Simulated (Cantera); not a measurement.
Input (Python, Cantera) and output of one run.

```python
import numpy as np
import cantera as ct

gas_names = """
    Fe FeO Fe(OH)2 H HNO HNO2 HNO3 HO2 H2 H2O H2O2 H2S H2SO4 N NH NH2 NH3 NH2OH NO NO2 NO3 N2 N2H2 N2H4
    N2O O OH O2 O3 S SH SN SO SO2 SO3 S2 S2O S8
""".split()
cond_names = """
    Fe(a) Fe(c) Fe(d) Fe(L) FeO(s) FeO(L) Fe(OH)2(s) Fe(OH)3(s) FeS(a) FeS(b) FeS(c) FeS(L) FeSO4(s)
    FeS2(s) Fe2O3(s) Fe2S3O12(s) Fe3O4(s) H2O(s) H2O(L) H2SO4(L) S(cr1) S(cr2) S(L)
""".split()


# ... load() reads the species with a 1 bar reference pressure and builds the phases ...
atoms = {
    'FeS2': {'Fe': 1, 'S': 2},
    'H2S': {'H': 2, 'S': 1},
    'N2': {'N': 2},
    'O2': {'O': 2},
}
top_T = {'FeSO4(s)': 950, 'FeS2(s)': 1010, 'Fe2O3(s)': 1830, 'Fe2S3O12(s)': 1100, 'Fe3O4(s)': 1870}  # K; cautious upper limits of use, not melting points


# ... equilibrate(T, P, feed) seeds the gas with the atoms and calls Mixture.equilibrate('TP', solver="vcs", rtol=1e-11, max_steps=5000) ...
results = []
P = 42000  # Pa
for T in [798, 848, 898, 948, 998, 1048, 1098, 1148, 1198, 1248, 1298, 1348, 1398, 1448]:
    for m in [0.15, 0.27, 0.51, 0.96, 1.8, 3.4, 6.3]:
        feed = {'FeS2': 1, 'H2S': 5, 'N2': 16, 'O2': m}  # mol
        mix = equilibrate(T, P, feed)
        results.append((T, P, feed, dict(zip(mix.species_names, mix.species_moles))))

for T, P, feed, n in results:
    print(f"{T:7g} {feed['O2']:10.4g}  " + (" + ".join(c for c in cond_names if n.get(c, 0) > 1e-12) or "gas only"))
```

Output:

```
    798       0.15  FeS2(s)
    798       0.27  FeS2(s)
    798       0.51  FeS2(s)
    798       0.96  FeS2(s)
    798        1.8  FeS2(s)
    798        3.4  FeS2(s)
    798        6.3  FeS2(s)
    848       0.15  FeS2(s)
    848       0.27  FeS2(s)
    848       0.51  FeS2(s)
    848       0.96  FeS2(s)
    848        1.8  FeS2(s)
    848        3.4  FeS2(s)
    848        6.3  FeS2(s)
    898       0.15  FeS(c) + FeS2(s)
    898       0.27  FeS(c) + FeS2(s)
    898       0.51  FeS2(s)
    898       0.96  FeS2(s)
    898        1.8  FeS2(s)
    898        3.4  FeS2(s)
    898        6.3  FeS(c) + FeS2(s)
    948       0.15  FeS(c)
    948       0.27  FeS(c)
    948       0.51  FeS(c)
    948       0.96  FeS(c)
    948        1.8  FeS(c)
    948        3.4  FeS(c)
    948        6.3  FeS(c)
    998       0.15  FeS(c)
    998       0.27  FeS(c)
    998       0.51  FeS(c)
    998       0.96  FeS(c)
    998        1.8  FeS(c)
    998        3.4  FeS(c)
    998        6.3  FeS(c)
   1048       0.15  FeS(c)
   1048       0.27  FeS(c)
   1048       0.51  FeS(c)
   1048       0.96  FeS(c)
   1048        1.8  FeS(c)
   1048        3.4  FeS(c)
   1048        6.3  FeS(c)
   1098       0.15  FeS(c)
   1098       0.27  FeS(c)
   1098       0.51  FeS(c)
   1098       0.96  FeS(c)
   1098        1.8  FeS(c)
   1098        3.4  FeS(c)
   1098        6.3  FeS(c)
   1148       0.15  FeS(c)
   1148       0.27  FeS(c)
   1148       0.51  FeS(c)
   1148       0.96  FeS(c)
   1148        1.8  FeS(c)
   1148        3.4  FeS(c)
   1148        6.3  FeS(c)
   1198       0.15  FeS(c)
   1198       0.27  FeS(c)
   1198       0.51  FeS(c)
   1198       0.96  FeS(c)
   1198        1.8  FeS(c)
   1198        3.4  FeS(c)
   1198        6.3  FeS(c)
   1248       0.15  FeS(c)
   1248       0.27  FeS(c)
   1248       0.51  FeS(c)
   1248       0.96  FeS(c)
   1248        1.8  FeS(c)
   1248        3.4  FeS(c)
   1248        6.3  FeS(c)
   1298       0.15  FeS(c)
   1298       0.27  FeS(c)
   1298       0.51  FeS(c)
   1298       0.96  FeS(c)
   1298        1.8  FeS(c)
   1298        3.4  FeS(c)
   1298        6.3  FeS(c)
   1348       0.15  FeS(c)
   1348       0.27  FeS(c)
   1348       0.51  FeS(c)
   1348       0.96  FeS(c)
   1348        1.8  FeS(c)
   1348        3.4  FeS(c)
   1348        6.3  FeS(c)
   1398       0.15  FeS(c)
   1398       0.27  FeS(c)
   1398       0.51  FeS(c)
   1398       0.96  FeS(c)
   1398        1.8  FeS(c)
   1398        3.4  FeS(c)
   1398        6.3  FeS(c)
   1448       0.15  FeS(c)
   1448       0.27  FeS(c)
   1448       0.51  FeS(c)
   1448       0.96  FeS(c)
   1448        1.8  FeS(c)
   1448        3.4  FeS(c)
   1448        6.3  FeO(s) + FeS(c)
```

Cantera equilibrium calculation (NASA polynomials, part measured and part estimated; ideal gas, pure solids and liquids). Metal and sulfide melt together well below either melting point, which pure phases cannot show. Mutual solubility and eutectic melting of coexisting phases are not modelled. The tables' stoichiometric FeO is somewhat more stable than real wüstite, so its field is too wide. FeO, FeS: taken at fixed stoichiometry.
